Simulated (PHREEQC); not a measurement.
PHREEQC input (ion-association model, wateq4f.dat):

```
SOLUTION 1
  temp 31
  units mol/kgw
  pH 7 charge
  F 0.00022
  Cl 0.11
  K 0.11
END
```

Output (species under 1e-12 mol/kgw left out):

```
Initial solution 1.

-----------------------------Solution composition------------------------------

	Elements           Molality       Moles

	Cl                1.100e-01   1.100e-01
	F                 2.200e-04   2.200e-04
	K                 1.100e-01   1.100e-01

----------------------------Description of solution----------------------------

                                       pH  =   3.818      Charge balance
                                       pe  =   4.000
                        Activity of water  =   0.996
                 Ionic strength (mol/kgw)  =   1.102e-01
                       Mass of water (kg)  =   1.000e+00
                 Total alkalinity (eq/kg)  =  -2.200e-04
                       Temperature (°C)  =  31.00
                  Electrical balance (eq)  =   1.857e-15
 Percent error, 100*(Cat-|An|)/(Cat+|An|)  =   0.00
                               Iterations  =   8
                                  Total H  = 1.110127e+02
                                  Total O  = 5.550622e+01

----------------------------Distribution of species----------------------------

                                               Log       Log       Log    mole V
   Species          Molality    Activity  Molality  Activity     Gamma  cm³/mol

   H+              1.854e-04   1.520e-04    -3.732    -3.818    -0.086      0.00
   OH-             1.354e-10   1.019e-10    -9.868    -9.992    -0.124     (0)
   H2O             5.551e+01   9.963e-01     1.744    -0.002     0.000     18.10
Cl            1.100e-01
   Cl-             1.100e-01   8.304e-02    -0.959    -1.081    -0.122     (0)
F             2.200e-04
   F-              1.854e-04   1.394e-04    -3.732    -3.856    -0.124     (0)
   HF              3.457e-05   3.546e-05    -4.461    -4.450     0.011     (0)
   HF2-            2.631e-08   1.978e-08    -7.580    -7.704    -0.124     (0)
   H2F2            2.567e-09   2.633e-09    -8.591    -8.580     0.011     (0)
K             1.100e-01
   K+              1.100e-01   8.304e-02    -0.959    -1.081    -0.122     (0)

------------------------------Saturation indices-------------------------------

  Phase               SI** log IAP   log K(304 K,   1 atm)

  H2(g)           -15.64    -18.81   -3.18  H2
  H2O(g)           -1.36     -0.00    1.36  H2O
  O2(g)           -49.93    -52.86   -2.93  O2

**For a gas, SI = log10(fugacity). Fugacity = pressure * phi / 1 atm.
  For ideal gases, phi = 1.
```

No solid was allowed to form. Complexes and solids missing from the database can't appear. Rows of some solids may be left out of the saturation table. The pe isn't typed and stays at its default of 4, so the indices of metals, sulfur and redox gases mean little.
